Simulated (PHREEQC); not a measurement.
Part of a PHREEQC output (ion-association model, wateq4f.dat) (species under 1e-09 mol/kgw left out):

```
Initial solution 1.

-----------------------------Solution composition------------------------------

	Elements           Molality       Moles

	Ag                4.200e-02   4.200e-02
	Cu(2)             7.500e-05   7.500e-05
	N(5)              1.041e-01   1.041e-01

----------------------------Description of solution----------------------------

                                       pH  =   1.292      Charge balance
                                       pe  =   4.000
                        Activity of water  =   0.996
                 Ionic strength (mol/kgw)  =   1.030e-01
                       Mass of water (kg)  =   1.000e+00
                 Total alkalinity (eq/kg)  =  -6.200e-02
                       Temperature (°C)  =  25.00
                  Electrical balance (eq)  =   4.147e-17
 Percent error, 100*(Cat-|An|)/(Cat+|An|)  =   0.00
                               Iterations  =  11
                                  Total H  = 1.110744e+02
                                  Total O  = 5.581867e+01

----------------------------Distribution of species----------------------------

                                               Log       Log       Log    mole V
   Species          Molality    Activity  Molality  Activity     Gamma  cm³/mol

   H+              6.200e-02   5.110e-02    -1.208    -1.292    -0.084      0.00
   H2O             5.551e+01   9.965e-01     1.744    -0.002     0.000     18.07
Ag            4.200e-02
   Ag+             4.077e-02   3.178e-02    -1.390    -1.498    -0.108     (0)
   AgNO3           1.230e-03   1.260e-03    -2.910    -2.900     0.010     (0)
Cu(2)         7.500e-05
   Cu+2            7.500e-05   2.979e-05    -4.125    -4.526    -0.401     (0)
N(5)          1.041e-01
   NO3-            1.029e-01   7.729e-02    -0.988    -1.112    -0.124     (0)
   AgNO3           1.230e-03   1.260e-03    -2.910    -2.900     0.010     (0)

------------------------------Saturation indices-------------------------------

  Phase               SI** log IAP   log K(298 K,   1 atm)

  Ag2O            -12.99     -0.41   12.58  Ag2O
  AgMetal           8.01     -5.50  -13.51  Ag
  Cu(OH)2         -10.59     -1.95    8.64  Cu(OH)2
  Cu2(OH)3NO3     -15.53     -6.29    9.24  Cu2(OH)3NO3
  H2(g)           -10.58    -13.73   -3.15  H2
  H2O(g)           -1.51     -0.00    1.51  H2O
  O2(g)           -62.02    -64.92   -2.89  O2
  Tenorite         -9.56     -1.94    7.62  CuO

**For a gas, SI = log10(fugacity). Fugacity = pressure * phi / 1 atm.
  For ideal gases, phi = 1.
```

Q: What share of the N does its main species hold, and what mean charge does dissolved N carry?

A: NO3- holds 99 % of the N; over all its species the charge per N is -0.99.

This is a speciation only: nothing precipitates in the calculation. Species that the database lacks are ignored. Rows of some solids may be left out of the saturation table. The pe isn't typed and stays at its default of 4, so the indices of metals, sulfur and redox gases mean little.
